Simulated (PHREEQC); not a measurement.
Predominance of As at 25 °C: total As 0.0002 mol/kgw, Cl 0.0012, in an inert sodium salt; pH is set by adding NaOH or an inert acid, and the ionic strength runs from 0.014 to 0.15 mol/kgw over the map. No CO2 enters from the air. The second axis is pe, inside the stability field of water, with full redox equilibrium. Solids allowed: Arsenolite, As_native. Others were left out.  Each point names the form that holds most of the As.

Computed with PHREEQC (ion-association model, wateq4f.dat).

**Question.** Which form predominates at each of these points? (1) pH 6, pe 9 (Eh 0.53 V); (2) pH 10, pe 1 (Eh 0.06 V); (3) pH 1, pe 12 (Eh 0.71 V); (4) pH 9, pe 6 (Eh 0.35 V); (5) pH 1, pe 0 (Eh 0.00 V).

**Answer.** (1) H2AsO4-; (2) HAsO4-2; (3) H3AsO4 (aq); (4) HAsO4-2; (5) As_native (solid).

Phases and species missing from the database can't appear, and slow reactions may keep a real system off this map.  Bromine and chlorine redox is not in the database.
